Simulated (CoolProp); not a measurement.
A simple Rankine cycle with isopentane: condensing at 307.15 K, boiler at 0.976 MPa, turbine inlet 427.7 K, turbine efficiency 0.7, pump efficiency 0.8, no recuperator. Each further row changes one setting.

Values from CoolProp's reference Helmholtz-energy equation of state, Lemmon 2006. It is a short technical equation, of lower accuracy than the large ones.

```tsv
case	thermal efficiency (%)	net work (kJ/kg)	heat in (kJ/kg)	turbine exit temperature (K)	volume ratio over the turbine
as stated	10.8	60.3	557	389.6	8.12
turbine inlet 447.7 K	10.6	64.2	606	410.5	7.98
condensing temperature 299.15 K	11.9	68.3	575	385.4	10.6
boiler pressure 0.683 MPa	9.2	51.8	565	397.6	5.51
turbine efficiency 0.6	9.2	51.4	557	393.8	8.21
```
